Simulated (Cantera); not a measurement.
Charge: 1 mol SrF2, 13 mol H2O, 16 mol H2, at 1.33 mbar.

Cantera equilibrium calculation (NASA polynomials, part measured and part estimated; ideal gas, pure solids and liquids). Candidate condensed phases: H2O, Sr, SrF2, SrO, Sr(OH)2; 28 gas species. Mutual solubility and eutectic melting of coexisting phases are not modelled. Equilibrium is a limit: real reactors are often held back by kinetics, nucleation or transport.

Question: What share of the Sr ends up in condensed phases as a function of T (°C), at 800, 900, 1000, 1100, 1200, 1300, 1400, 1500, 1600, 1700, 1800, 1900?

Answer: 
```json
[
 {"T (°C)": "800", "Sr condensed (%)": "100.0", "as": "SrF2(s) + SrO(s)"},
 {"T (°C)": "900", "Sr condensed (%)": "100.0", "as": "SrF2(s) + SrO(s)"},
 {"T (°C)": "1000", "Sr condensed (%)": "100.0", "as": "SrF2(s) + SrO(s)"},
 {"T (°C)": "1100", "Sr condensed (%)": "99.8", "as": "SrF2(s) + SrO(s)"},
 {"T (°C)": "1200", "Sr condensed (%)": "98.2", "as": "SrO(s)"},
 {"T (°C)": "1300", "Sr condensed (%)": "96.9", "as": "SrO(s)"},
 {"T (°C)": "1400", "Sr condensed (%)": "94.8", "as": "SrO(s)"},
 {"T (°C)": "1500", "Sr condensed (%)": "91.5", "as": "SrO(s)"},
 {"T (°C)": "1600", "Sr condensed (%)": "85.6", "as": "SrO(s)"},
 {"T (°C)": "1700", "Sr condensed (%)": "74.2", "as": "SrO(s)"},
 {"T (°C)": "1800", "Sr condensed (%)": "50.6", "as": "SrO(s)"},
 {"T (°C)": "1900", "Sr condensed (%)": "0.0", "as": "-"}
]
```
